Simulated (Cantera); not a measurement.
Source: NASA polynomial tables (part measured, part estimated), evaluated in Cantera. Values are per mole of reaction as written; species without (g) are pure solids or liquids, kept so even where they would boil at 1 bar.

2 N(g) + Li2O → N2O(g) + 2 Li(g), with ΔH° = 53.5 kJ and ΔS° = 152.9 J/K at 300 K.

Q: How far is the shortcut ΔG° ≈ ΔH°(300 K) − T·ΔS°(300 K) from the full temperature-dependent value at 700, 900, 1100, 1300, 1500, 1700, 1900, 2100, 2300, 2500, 2700 K?

A: 
| T (K) | shortcut (kJ) | full (kJ) | difference (kJ) | difference in log10 K | condensed phases |
|---|---|---|---|---|---|
| 700 | -53.5 | -49.5 | -4.0 | 0.30 | Li2O(s) |
| 900 | -84.1 | -75.6 | -8.5 | 0.49 | Li2O(s) |
| 1100 | -114.7 | -100.8 | -13.9 | 0.66 | Li2O(s) |
| 1300 | -145.3 | -124.4 | -20.9 | 0.84 | Li2O(s) |
| 1500 | -175.9 | -146.9 | -28.9 | 1.01 | Li2O(s) |
| 1700 | -206.5 | -168.4 | -38.0 | 1.17 | Li2O(s) |
| 1900 | -237.1 | -187.2 | -49.8 | 1.37 | Li2O(l) |
| 2100 | -267.7 | -200.6 | -67.0 | 1.67 | Li2O(l) |
| 2300 | -298.2 | -213.3 | -84.9 | 1.93 | Li2O(l) |
| 2500 | -328.8 | -225.3 | -103.5 | 2.16 | Li2O(l) |
| 2700 | -359.4 | -236.8 | -122.7 | 2.37 | Li2O(l) |
The shortcut ignores heat capacities and the phase changes listed.
